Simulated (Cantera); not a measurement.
Input (Python, Cantera):

```python
import numpy as np
import cantera as ct

gas = ct.Solution("gri30.yaml")


def delay(T, t_max=10):
    gas.TPX = T, 3300000, {'C2H4': 1, 'O2': 2.14, 'N2': 8.06}
    reactor = ct.IdealGasReactor(gas, clone=False)
    net = ct.ReactorNet([reactor])
    net.rtol, net.atol = 1e-8, 1e-16
    while net.time < t_max:
        t_old, T_old = net.time, reactor.T
        net.step()
        if reactor.T > T + 400:  # ignition: a rise of 400 K
            return t_old + (T + 400 - T_old) / (reactor.T - T_old) * (net.time - t_old)
    return np.nan


taus = []
for T in [1150, 1225, 1300, 1375, 1450, 1525, 1600, 1675, 1750, 1825]:
    taus.append(delay(T))
    print(f"T0 = {T:6g} K   tau = {taus[-1]:.4e} s")
```

Output:

```
T0 =   1150 K   tau = 2.2304e-03 s
T0 =   1225 K   tau = 5.4629e-04 s
T0 =   1300 K   tau = 1.2255e-04 s
T0 =   1375 K   tau = 2.9883e-05 s
T0 =   1450 K   tau = 8.5494e-06 s
T0 =   1525 K   tau = 2.9948e-06 s
T0 =   1600 K   tau = 1.4116e-06 s
T0 =   1675 K   tau = 8.4112e-07 s
T0 =   1750 K   tau = 5.7352e-07 s
T0 =   1825 K   tau = 4.2355e-07 s
```

Model: GRI-Mech 3.0 (53 species, 325 reactions), integrated in Cantera. GRI-Mech 3.0 was tuned for natural gas; its chemistry of ethylene as a main component is partial and can be far from experiment. The pressure lies above the range GRI-Mech 3.0 was tuned for (to about 10 atm).
